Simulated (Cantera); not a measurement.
# Stirred combustor or abatement burner

A perfectly stirred reactor is fed with 2.79 % C2H6, 20.4 % O2, 76.5 % N2, 0.307 % H2, at 0.230 bar; it is adiabatic with a 375 K inlet, and is followed from long to short residence time, starting on the burning branch (τ in s: 0.039, 0.021, 0.012, 0.0066, 0.0037, 0.002, 0.0011, 0.00062, 0.00034, 0.00019, 0.00011, 5.9e-05, 3.3e-05).

Model: GRI-Mech 3.0 (53 species, 325 reactions), integrated in Cantera.

| τ (s) | T (K) | x C2H6 | x O2 | x N2O | x CH4 | x HO2 | x C2H4 |
|---|---|---|---|---|---|---|---|
| 0.039 | 1508 | 7.78e-6 | 0.103 | 1.62e-7 | 3.10e-7 | 5.69e-6 | 7.36e-6 |
| 0.021 | 1494 | 1.19e-5 | 0.103 | 1.41e-7 | 5.37e-7 | 7.39e-6 | 8.32e-6 |
| 0.012 | 1477 | 1.79e-5 | 0.104 | 1.23e-7 | 9.45e-7 | 9.34e-6 | 9.32e-6 |
| 0.0066 | 1453 | 2.89e-5 | 0.105 | 1.05e-7 | 1.89e-6 | 1.21e-5 | 1.09e-5 |
| 0.0037 | 1422 | 4.97e-5 | 0.106 | 8.75e-8 | 4.23e-6 | 1.63e-5 | 1.39e-5 |
| 0.0020 | 1373 | 0.000108 | 0.109 | 6.48e-8 | 1.32e-5 | 2.56e-5 | 2.42e-5 |
| 0.0011 | 375 | 0.0279 | 0.204 | <1e-12 | <1e-12 | <1e-12 | <1e-12 |
| 0.00062 | 375 | 0.0279 | 0.204 | <1e-12 | <1e-12 | <1e-12 | <1e-12 |
| 0.00034 | 375 | 0.0279 | 0.204 | <1e-12 | <1e-12 | <1e-12 | <1e-12 |
| 0.00019 | 375 | 0.0279 | 0.204 | <1e-12 | <1e-12 | <1e-12 | <1e-12 |
| 0.00011 | 375 | 0.0279 | 0.204 | <1e-12 | <1e-12 | <1e-12 | <1e-12 |
| 5.9e-5 | 375 | 0.0279 | 0.204 | <1e-12 | <1e-12 | <1e-12 | <1e-12 |
| 3.3e-5 | 375 | 0.0279 | 0.204 | <1e-12 | <1e-12 | <1e-12 | <1e-12 |
x: mole fraction; the columns are a selection and need not sum to one.
